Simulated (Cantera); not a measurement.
Cantera run, input and output.

```python
import numpy as np
import cantera as ct

gas = ct.Solution("gri30.yaml")
gas.TPX = 1598, 89000, {'C2H4': 0.0079, 'O2': 0.0028, 'N2': 1}
reactor = ct.IdealGasConstPressureReactor(gas, energy="off", clone=False)
net = ct.ReactorNet([reactor])
net.rtol, net.atol = 1e-08, 1e-18
show = ['C2H4', 'O2', 'C2H', 'H2O2', 'CH3', 'NO2']
times = np.geomspace(0.0003, 6, 10)

steps = ct.SolutionArray(gas, extra=["t"])
rows = []
print(f"{'t/s':>10s}{'T/K':>9s}{'P/Pa':>11s}" + "".join(f"{s:>11s}" for s in show))
for t in times:
    while net.time < t:
        t_next = net.step()
        steps.append(gas.state, t=t_next)
    rows.append([np.interp(t, steps.t, y) for y in (steps.T, steps.P, *steps(*show).X.T)])
    print(f"{t:10.3e}{rows[-1][0]:9.1f}{rows[-1][1]:11.4g}" + "".join(f"{x:11.3e}" for x in rows[-1][2:]))
rate = np.gradient(steps.T, steps.t)
print("integrator steps:", len(steps.t))
if steps.T.max() > steps.T[0] + 200:
    print(f"time of steepest temperature rise: {steps.t[rate.argmax()]:.4e} s")
gas.TPX = 1598, 89000, {'C2H4': 0.0079, 'O2': 0.0028, 'N2': 1}
gas.equilibrate("TP")
print(f"equilibrium (TP): T = {gas.T:.1f} K  " + "  ".join(f"{s} {gas[s].X[0]:.3e}" for s in show))
```

Output:

```
       t/s      T/K       P/Pa       C2H4         O2        C2H       H2O2        CH3        NO2
 3.000e-04   1598.0    8.9e+04  6.835e-03  2.620e-03  1.989e-07  1.808e-09  5.057e-05  5.023e-12
 9.016e-04   1598.0    8.9e+04  4.583e-04  6.299e-04  5.009e-07  2.714e-10  8.553e-05  2.815e-11
 2.710e-03   1598.0    8.9e+04  3.244e-05  1.608e-04  1.507e-07  4.887e-11  3.863e-05  1.210e-11
 8.143e-03   1598.0    8.9e+04  1.092e-05  5.122e-05  5.275e-08  1.223e-11  1.663e-05  7.043e-12
 2.447e-02   1598.0    8.9e+04  6.132e-06  1.378e-05  2.342e-08  2.484e-12  8.047e-06  2.812e-12
 7.355e-02   1598.0    8.9e+04  5.061e-06  1.743e-06  1.506e-08  2.607e-13  5.315e-06  4.175e-13
 2.210e-01   1598.0    8.9e+04  4.950e-06  1.115e-08  1.392e-08  2.683e-15  4.866e-06  1.293e-14
 6.643e-01   1598.0    8.9e+04  4.942e-06  2.866e-13  1.360e-08  9.062e-16  4.593e-06  6.417e-15
 1.996e+00   1598.0    8.9e+04  4.940e-06  1.923e-13  1.288e-08  6.143e-16  4.067e-06  2.359e-15
 6.000e+00   1598.0    8.9e+04  4.973e-06  7.517e-14  1.152e-08  2.371e-16  3.170e-06  8.728e-16
integrator steps: 1618
equilibrium (TP): T = 1598.0 K  C2H4 3.271e-07  O2 7.840e-25  C2H 5.765e-10  H2O2 3.969e-28  CH3 5.969e-08  NO2 3.048e-29
```

Model: GRI-Mech 3.0 (53 species, 325 reactions), integrated in Cantera. GRI-Mech 3.0 was tuned for natural gas; its chemistry of ethylene as a main component is partial and can be far from experiment. GRI-Mech 3.0 stops at C3 and has no aromatics, soot or wall deposition, so with more carbon than oxygen in the feed, carbon stays in small species such as C2H2 where larger ones or solid carbon would form.
